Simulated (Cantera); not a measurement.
Input (Python, Cantera) and output of one run.

```python
import numpy as np
import cantera as ct

gas_names = """
    C CCL CCLF3 CCL2 CCL2F2 CCL3 CCL3F CCL4 CF CF2 CF3 CF4 CH CHCL CHCLF2 CHCL2F CHCL3 CHF3 CH2 CH2CLF
    CH2CL2 CH2F2 CH3 CH3CL CH3F CH4 C2 C2CL2 C2CL4 C2CL6 C2F2 C2F4 C2H C2HCL C2HF C2H2,acetylene
    C2H2,vinylidene C2H3,vinyl C2H4 C2H5 C2H6 C3 C3H3,propargyl C3H4,allene C3H4,propyne C3H4,cyclo-
    C3H5,allyl C3H6,propylene C3H6,cyclo- C3H7,n-propyl C3H7,i-propyl C3H8 C4 C4H2 C4H4,1,3-cyclo-
    C4H6,butadiene C4H6,2-butyne C4H6,cyclo- C4H8,1-butene C4H8,cis2-buten C4H8,tr2-butene
    C4H8,isobutene C4H8,cyclo- C4H9,n-butyl C4H9,i-butyl C4H9,s-butyl C4H9,t-butyl C4H10,isobutane
    C4H10,n-butane C5 C5H6,1,3cyclo- C5H8,cyclo- C5H10,1-pentene C5H10,cyclo- C5H11,pentyl
    C5H11,t-pentyl C5H12,n-pentane C5H12,i-pentane CH3C(CH3)2CH3 C6H2 C6H5,phenyl C6H6 C6H10,cyclo-
    C6H12,1-hexene C6H12,cyclo- C6H13,n-hexyl C7H7,benzyl C7H8 C7H14,1-heptene C7H15,n-heptyl
    C7H16,n-heptane C8H8,styrene C8H10,ethylbenz C8H16,1-octene C8H17,n-octyl C8H18,isooctane
    C8H18,n-octane C9H19,n-nonyl C10H8,naphthale C10H21,n-decyl C12H9,o-bipheny C12H10,bipheny CL CLF
    CLF3 CL2 F F2 H HCL HF H2 H2F2 H3F3 H4F4 H5F5 H6F6 H7F7
""".split()
cond_names = """
    C(gr) C6H6(L) C7H8(L) C8H18(L),n-octa
""".split()


def load(file, names, dense=False):
    # The tables refer to 1 bar. Condensed volumes are neglected.
    table = {s.name: s for s in ct.Species.list_from_file(file)}
    out = []
    for n in names:
        d = dict(table[n].input_data)
        d["thermo"] = dict(d["thermo"], **{"reference-pressure": 1e5})
        if dense:
            d["equation-of-state"] = {"model": "constant-volume", "density": "1e6 g/cm^3"}
        out.append(ct.Species.from_dict(d))
    return out


gas = ct.Solution(thermo="ideal-gas", species=load("nasa_gas.yaml", gas_names))
cond = {s.name: ct.Solution(thermo="fixed-stoichiometry", species=[s], name=s.name)
        for s in load("nasa_condensed.yaml", cond_names, dense=True)}
atoms = {
    'CHF3': {'C': 1, 'H': 1, 'F': 3},
    'F2': {'F': 2},
    'H2': {'H': 2},
    'HCl': {'H': 1, 'CL': 1},
}
top_T = {'C(gr)': 4500}  # K; cautious upper limits of use, not melting points


def equilibrate(T, P, feed):
    n = {}
    for name, mol in feed.items():
        for a, k in atoms[name].items():
            n[a] = n.get(a, 0.0) + k * mol
    gas.TPX = T, P, n
    mass = sum(n.values()) * gas.mean_molecular_weight
    gas.equilibrate("TP")
    valid = [c for c in cond.values() if c.min_temp <= T <= top_T.get(c.name, c.max_temp)]
    mix = ct.Mixture([(gas, mass / gas.mean_molecular_weight)] + [(c, 0.0) for c in valid])
    mix.T, mix.P = T, P
    mix.equilibrate("TP", solver="vcs", rtol=1e-11, max_steps=5000)
    return mix


results = []
feed = {'CHF3': 1, 'F2': 0.19, 'H2': 2.1, 'HCl': 0.39}  # mol
P = 133.322  # Pa
for T in [2125, 2225, 2325, 2425, 2525, 2625, 2725, 2825]:
    mix = equilibrate(T, P, feed)
    results.append((T, P, feed, dict(zip(mix.species_names, mix.species_moles))))
    x = sorted(zip(gas.X, gas.species_names), reverse=True)
    print(f"T = {T:g} K  P = {P:g} Pa  gas = {mix.phase_moles(0):.4g} mol")
    print("   x: " + "  ".join(f"{s} {v:.3e}" for v, s in x if v > 1e-05))
    print("   condensed (mol): " + ("  ".join(f"{mix.phase(i).name} {mix.phase_moles(i):.4g}"
          for i in range(1, mix.n_phases) if mix.phase_moles(i) > 1e-12) or "none"))
```

It prints:

```
T = 2125 K  P = 133.322 Pa  gas = 4.809 mol
   x: HF 7.027e-01  H2 1.743e-01  HCL 6.903e-02  H 4.152e-02  CL 1.207e-02  C2H2,acetylene 2.920e-04  F 1.110e-04
   condensed (mol): C(gr) 0.9971
T = 2225 K  P = 133.322 Pa  gas = 4.902 mol
   x: HF 6.892e-01  H2 1.596e-01  H 7.086e-02  HCL 6.017e-02  CL 1.939e-02  C2H2,acetylene 4.681e-04  F 2.862e-04
   condensed (mol): C(gr) 0.9952
T = 2325 K  P = 133.322 Pa  gas = 5.036 mol
   x: HF 6.705e-01  H2 1.385e-01  H 1.121e-01  HCL 4.897e-02  CL 2.847e-02  F 6.949e-04  C2H2,acetylene 6.773e-04  C2H 2.636e-05  C3 1.981e-05  CF 1.268e-05
   condensed (mol): C(gr) 0.9924
T = 2425 K  P = 133.322 Pa  gas = 5.212 mol
   x: HF 6.469e-01  H 1.638e-01  H2 1.117e-01  CL 3.821e-02  HCL 3.662e-02  F 1.621e-03  C2H2,acetylene 8.722e-04  C3 1.118e-04  C2H 7.794e-05  C 4.311e-05  CF 4.170e-05  C2 1.016e-05
   condensed (mol): C(gr) 0.9877
T = 2525 K  P = 133.322 Pa  gas = 5.419 mol
   x: HF 6.199e-01  H 2.201e-01  H2 8.221e-02  CL 4.705e-02  HCL 2.491e-02  F 3.699e-03  C2H2,acetylene 9.870e-04  C3 5.479e-04  C2H 2.000e-04  C 1.754e-04  CF 1.304e-04  C2 5.072e-05
   condensed (mol): C(gr) 0.9758
T = 2625 K  P = 133.322 Pa  gas = 5.645 mol
   x: HF 5.900e-01  H 2.725e-01  H2 5.493e-02  CL 5.363e-02  HCL 1.546e-02  F 8.340e-03  C3 2.369e-03  C2H2,acetylene 9.808e-04  C 6.409e-04  C2H 4.495e-04  CF 3.923e-04  C2 2.236e-04  C5 1.184e-05
   condensed (mol): C(gr) 0.9347
T = 2725 K  P = 133.322 Pa  gas = 5.91 mol
   x: HF 5.524e-01  H 3.143e-01  CL 5.712e-02  H2 3.382e-02  F 1.836e-02  C3 9.168e-03  HCL 8.858e-03  C 2.127e-03  CF 1.127e-03  C2H 8.991e-04  C2 8.821e-04  C2H2,acetylene 8.718e-04  C5 6.706e-05  C4 1.311e-05  CF2 1.201e-05  CH 1.057e-05
   condensed (mol): C(gr) 0.7841
T = 2825 K  P = 133.322 Pa  gas = 6.349 mol
   x: HF 4.914e-01  H 3.421e-01  CL 5.671e-02  F 3.796e-02  C3 3.212e-02  H2 1.958e-02  C 6.481e-03  HCL 4.711e-03  C2 3.152e-03  CF 2.979e-03  C2H 1.631e-03  C2H2,acetylene 7.096e-04  C5 3.348e-04  C4 6.395e-05  CF2 2.894e-05  CH 2.020e-05  C4H2 1.071e-05
   condensed (mol): C(gr) 0.2453
```

These are equilibrium values from Cantera (NASA tables, ideal gas, pure condensed phases), not measurements of a reactor.
